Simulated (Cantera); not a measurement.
Feed: 1 mol CH3OH, 2.4 mol NH3, equilibrated at 877 °C and 6500000 Pa.

Method: chemical equilibrium by Gibbs-energy minimisation in Cantera with the NASA 1993 tables (ideal gas, pure condensed phases). Candidate condensed phases: C, C6H6, C7H8, C8H18, H2O; 136 gas species. The ideal-gas law is rough above about 30 bar. Kinetics and transport are ignored.

Base state: H2 0.516, N2 0.193, CH4 0.131, H2O 0.126, CO 0.0258, CO2 0.00529, NH3 0.00258, C2H6 1.86e-5 (mole fractions); condensed: gas only.

Problem. What changes in the equilibrium state with this change: temperature from 877 °C to 1125 °C?

Solution. 
```csv
species,before,after
H2,0.516,0.651
N2,0.193,0.167
CO,0.0258,0.0931
CH4,0.131,0.0437
H2O,0.126,0.0411
HCN,4.26e-6,5.84e-5
C2H6,1.86e-5,6.47e-6
NH3,0.00258,0.00120
CO2,0.00529,0.00272
```
